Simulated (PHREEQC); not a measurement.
Make-up at 25 °C and 100 atm: 0.075 mol FeSO4, 1.8e-05 mol CaCl2 and 6.4e-05 mol NaF per kg of water. It is in equilibrium with CO2 at log p = -3.4 (atm). Otherwise closed; pH follows from the charge balance.

Model: ion-association model, phreeqc.dat, run in PHREEQC.

Question: Give the saturation index SI = log(IAP/K) of Fluorite (CaF2), Gypsum (CaSO4:2H2O), Siderite (FeCO3), before anything precipitates. Which could form?

Answer: Fluorite -3.70; Gypsum -2.82; Siderite -1.45. All of them are undersaturated. (pH 5.54.)

Under pressure, the constants of complexes without a molar volume in the database are unreliable. Fluoro complexes past AlF4- and FeF3 are missing from the database.

A positive SI says that a solid can form, not how fast.
